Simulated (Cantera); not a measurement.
Standard-state values (1 bar) from the NASA 1993 polynomials, evaluated with Cantera. Values are per mole of reaction as written; species without (g) are pure solids or liquids, kept so even where they would boil at 1 bar.

Problem. Between 300 and 1573 K, where is each reaction favourable under standard conditions?
- 3 CaF2 + 2 N(g) = 2 NF3(g) + 3 Ca

Solution. 
- 3 CaF2 + 2 N(g) = 2 NF3(g) + 3 Ca: ΔG° is 2428 kJ at 300 K and 2312 kJ at 1573 K; it stays positive (K < 1). ΔH° is 2404 kJ and ΔS° 59 J/K at 1573 K.
